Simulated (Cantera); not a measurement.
Cantera with NASA thermochemical tables; ideal gases at 1 bar, condensed phases pure. Values are per mole of reaction as written; species without (g) are pure solids or liquids, kept so even where they would boil at 1 bar.

CsOH ⇌ Cs(g) + OH(g)

| T (K) | ΔH° (kJ) | ΔS° (J/K) | ΔG° (kJ) | log10 K | condensed phases |
|---|---|---|---|---|---|
| 575 | 517.8 | 228.1 | 386.6 | -35.12 | CsOH(s) |
| 675 | 510.0 | 215.3 | 364.7 | -28.22 | CsOH(l) |
| 775 | 506.9 | 211.0 | 343.4 | -23.14 | CsOH(l) |
| 875 | … | … | … | … | CsOH(l) |
| 975 | … | … | … | … | CsOH(l) |
| 1075 | … | … | … | … | CsOH(l) |
| 1175 | 494.8 | 198.4 | 261.7 | -11.63 | CsOH(l) |
| 1275 | 491.9 | 196.0 | 242.0 | -9.91 | CsOH(l) |
| 1375 | 489.0 | 193.9 | 222.5 | -8.45 | CsOH(l) |
| 1475 | 486.2 | 191.9 | 203.2 | -7.20 | CsOH(l) |

Problem. Fill in the missing entries.

Solution. 
- 875, ΔH° (kJ): 503.9
- 875, ΔS° (J/K): 207.3
- 875, ΔG° (kJ): 322.5
- 875, log10 K: -19.25
- 975, ΔH° (kJ): 500.8
- 975, ΔS° (J/K): 204.0
- 975, ΔG° (kJ): 301.9
- 975, log10 K: -16.17
- 1075, ΔH° (kJ): 497.8
- 1075, ΔS° (J/K): 201.1
- 1075, ΔG° (kJ): 281.7
- 1075, log10 K: -13.69
